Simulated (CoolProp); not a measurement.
The fluid at 298.15 K and 0.215 MPa flows at 0.12 m/s in a round tube of 100 mm bore and 15 µm roughness, fully developed (64/Re and Nu = 3.66 if laminar; Colebrook and Gnielinski if turbulent). The same conditions are run with several fluids, on thermodynamics alone (safety and materials aside).

Model: reference Helmholtz-energy equation of state of each fluid (R143a: Lemmon and Jacobsen 2000; nitrogen: Span 2000; R1234ze(E): Thol 2016; C2F6 (R116): Lemmon 2006; R227EA: Lemmon 2016), in CoolProp.

```
fluid        Reynolds number  Darcy friction factor  pressure drop (Pa/m)  heat-transfer coefficient (W/(m² K))  mass flow (kg/h)
-----------  ---------------  ---------------------  --------------------  ------------------------------------  ----------------
R143a                   8150                 0.0328                0.0179                                  3.76              25.7
nitrogen                1640                 0.0391               0.00684                                 0.947              8.25
R1234ze(E)             10100                 0.0310                0.0233                                  4.40              35.4
C2F6 (R116)            10400                 0.0308                0.0271                                  4.65              41.5
R227EA                 16300                 0.0275                0.0311                                  5.93              53.2
```

Transport values come from each fluid's own correlations; those of R143a, R1234ze(E), C2F6 (R116), R227EA are estimates that may be off by 10 % or more.
